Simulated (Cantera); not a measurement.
A Cantera script and what it prints.

```python
import numpy as np
import cantera as ct

gas_names = """
    O2 CL2
""".split()
cond_names = """
    Mg(L) MgCL2(s) MgO(s)
""".split()


# ... load() reads the species with a 1 bar reference pressure and builds the phases ...
species = {s.name: s for s in load("nasa_gas.yaml", gas_names) + load("nasa_condensed.yaml", cond_names)}
T = 975
g = {n: (s.thermo.h(T) - T * s.thermo.s(T)) / (ct.gas_constant * T * np.log(10)) for n, s in species.items()}
valid = cond_names  # the entries whose range holds T


def stable(la, lb):
    # potentials (over RT ln 10) of the two non-metals from log10 p(O2) and log10 p(CL2) in bar
    mu = {}
    mu["O"] = (g["O2"] + la) / 2
    mu["Cl"] = (g["CL2"] + lb) / 2
    cost = {}
    for n in valid:
        c = species[n].composition
        cost[n] = (g[n] - sum(c.get(e, 0) * m for e, m in mu.items())) / c["Mg"]
    return min(cost, key=cost.get)


results = []
for lb in [0, -2.4, -4.8, -7.1, -9.5, -11.9, -14.2, -16.6, -19]:
    row = [stable(la, lb) for la in [-26, -24.8, -23.6, -22.5, -21.3, -20.1, -18.9, -17.7, -16.5, -15.4, -14.2, -13, -11.8, -10.6, -9.5, -8.3, -7.1, -5.9, -4.7, -3.5, -2.4, -1.2, 0]]
    results.append(row)
    print(f"{lb:6.1f}  " + " ".join(f"{valid.index(n):x}" for n in row))
print("key: " + ", ".join(f"{i:x} {n}" for i, n in enumerate(valid)))
```

It prints:

```
   0.0  1 1 1 1 1 1 1 1 1 1 1 1 1 1 1 1 1 1 1 1 1 1 2
  -2.4  1 1 1 1 1 1 1 1 1 1 1 1 1 1 1 1 1 1 2 2 2 2 2
  -4.8  1 1 1 1 1 1 1 1 1 1 1 1 1 2 2 2 2 2 2 2 2 2 2
  -7.1  1 1 1 1 1 1 1 1 1 1 2 2 2 2 2 2 2 2 2 2 2 2 2
  -9.5  1 1 1 1 1 1 2 2 2 2 2 2 2 2 2 2 2 2 2 2 2 2 2
 -11.9  1 2 2 2 2 2 2 2 2 2 2 2 2 2 2 2 2 2 2 2 2 2 2
 -14.2  2 2 2 2 2 2 2 2 2 2 2 2 2 2 2 2 2 2 2 2 2 2 2
 -16.6  2 2 2 2 2 2 2 2 2 2 2 2 2 2 2 2 2 2 2 2 2 2 2
 -19.0  2 2 2 2 2 2 2 2 2 2 2 2 2 2 2 2 2 2 2 2 2 2 2
key: 0 Mg(L), 1 MgCL2(s), 2 MgO(s)
```

Source: NASA polynomial tables (part measured, part estimated), evaluated in Cantera. Not in the tables: oxide halides.
